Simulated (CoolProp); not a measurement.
A single-stage vapour-compression cycle with the fluid: evaporating at 293.15 K (dew point), condensing at 352.15 K (bubble point), superheat 0 K, subcooling 8 K, compressor efficiency 0.8, no pressure losses. The same conditions are run with several fluids, on thermodynamics alone (safety and materials aside).

Model: reference Helmholtz-energy equation of state of each fluid (R1234ze(Z): Akasaka 2019; R236EA: Rui 2013; cis-2-butene: Lemmon 2005; methanol: de Reuck 1993; R123: Younglove 1994; vinyl chloride: Thol 2022), in CoolProp.

```tsv
fluid	cooling COP	pressure ratio	discharge temperature (K)	refrigerating effect (kJ/kg)	volumetric capacity (kJ/m³)
R1234ze(Z)	3.18	5.64	358.6	141	1050
R236EA	2.90	5.67	352.2	91.9	1060
cis-2-butene	3.24	5.02	361.1	278	1230
methanol	3.46	13.4	475.9	1040	182
R123	3.26	6.31	354.5	120	590
vinyl chloride	3.31	4.48	387.0	246	2290
```

The compression ends wet for: R236EA.
